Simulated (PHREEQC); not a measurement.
## Buffer: an equilibrium model

Dissolve 0.0042 mol/kgw NaH2PO4, 0.022 mol/kgw Na2CO3 and 0.0002 mol/kgw NaCl at 30 °C. Closed to the air; pH follows from the charge balance.

Model: ion-association model, wateq4f.dat, run in PHREEQC.

```json
{
 "pH": "10.42",
 "ionic_strength": "0.0590 mol/kgw",
 "total_alkalinity": "44.0 meq/kg"
}
```

| species | molality | activity | log γ |
|---|---|---|---|
| Na+ | 0.0428 | 0.0348 | -0.090 |
| CO3-2 | 0.0118 | 0.00529 | -0.349 |
| NaCO3- | 0.00537 | 0.00439 | -0.087 |
| HCO3- | 0.00475 | 0.00388 | -0.087 |
| HPO4-2 | 0.00391 | 0.00172 | -0.357 |
| OH- | 0.000478 | 0.000382 | -0.098 |
| Cl- | 0.000200 | 0.000160 | -0.097 |
| PO4-3 | 0.000144 | 2.26e-5 | -0.803 |
| NaHPO4- | 0.000143 | 0.000117 | -0.087 |
| NaHCO3 | 7.49e-5 | 7.59e-5 | 0.006 |
| H2PO4- | 1.25e-6 | 1.02e-6 | -0.087 |
| CO2 | 3.09e-7 | 3.13e-7 | 0.006 |

This is a speciation only: nothing precipitates in the calculation. H3PO4, which wateq4f.dat lacks, is added to it with the constant of phreeqc.dat.
